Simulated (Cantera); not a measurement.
A counterflow diffusion flame at 0.620 bar, nozzles 20 mm apart: fuel side 100 % C₂H₆ at 475 K, oxidiser side 25.0 % O₂, 75.0 % N₂ at 525 K, fuel mass flux 1.2 times the oxidiser's; mixture-averaged transport, no radiation.

Model: GRI-Mech 3.0 (53 species, 325 reactions), integrated in Cantera. GRI-Mech 3.0 has no aromatics or soot, which form on the fuel side of real flames. The maximum strain rate includes the flame's own expansion and is several times the mean.

x: mole fraction; the columns are a selection and need not sum to one.

```json
[
 {"oxidiser flux (kg/m²/s)": "0.15", "max strain (1/s)": "245", "mean strain (1/s)": "37.3", "T max (K)": "2205", "peak x OH": "0.0128", "peak x H": "0.00795", "peak x NO": "0.000377", "peak x CO": "0.0923", "peak x C₂H₂": "0.0500"},
 {"oxidiser flux (kg/m²/s)": "0.23", "max strain (1/s)": "358", "mean strain (1/s)": "57.1", "T max (K)": "2177", "peak x OH": "0.0126", "peak x H": "0.00847", "peak x NO": "0.000337", "peak x CO": "0.0906", "peak x C₂H₂": "0.0479"},
 {"oxidiser flux (kg/m²/s)": "0.34", "max strain (1/s)": "507", "mean strain (1/s)": "84.5", "T max (K)": "2157", "peak x OH": "0.0124", "peak x H": "0.00898", "peak x NO": "0.000306", "peak x CO": "0.0895", "peak x C₂H₂": "0.0462"},
 {"oxidiser flux (kg/m²/s)": "0.5", "max strain (1/s)": "714", "mean strain (1/s)": "124", "T max (K)": "2133", "peak x OH": "0.0121", "peak x H": "0.00940", "peak x NO": "0.000269", "peak x CO": "0.0882", "peak x C₂H₂": "0.0439"},
 {"oxidiser flux (kg/m²/s)": "0.73", "max strain (1/s)": "1000", "mean strain (1/s)": "181", "T max (K)": "2110", "peak x OH": "0.0117", "peak x H": "0.00975", "peak x NO": "0.000231", "peak x CO": "0.0873", "peak x C₂H₂": "0.0415"},
 {"oxidiser flux (kg/m²/s)": "1.1", "max strain (1/s)": "1450", "mean strain (1/s)": "273", "T max (K)": "2082", "peak x OH": "0.0112", "peak x H": "0.0100", "peak x NO": "0.000188", "peak x CO": "0.0868", "peak x C₂H₂": "0.0384"},
 {"oxidiser flux (kg/m²/s)": "1.6", "max strain (1/s)": "2020", "mean strain (1/s)": "398", "T max (K)": "2051", "peak x OH": "0.0105", "peak x H": "0.0100", "peak x NO": "0.000146", "peak x CO": "0.0869", "peak x C₂H₂": "___"},
 {"oxidiser flux (kg/m²/s)": "2.4", "max strain (1/s)": "2910", "mean strain (1/s)": "596", "T max (K)": "2009", "peak x OH": "0.00948", "peak x H": "0.00975", "peak x NO": "9.95e-5", "peak x CO": "0.0879", "peak x C₂H₂": "___"},
 {"oxidiser flux (kg/m²/s)": "3.5", "max strain (1/s)": "4060", "mean strain (1/s)": "870", "T max (K)": "1952", "peak x OH": "0.00812", "peak x H": "0.00890", "peak x NO": "5.70e-5", "peak x CO": "0.0898", "peak x C₂H₂": "___"}
]
```

Problem. Fill in the missing entries.

Solution. 
- 1.6, peak x C₂H₂: 0.0348
- 2.4, peak x C₂H₂: 0.0298
- 3.5, peak x C₂H₂: 0.0235
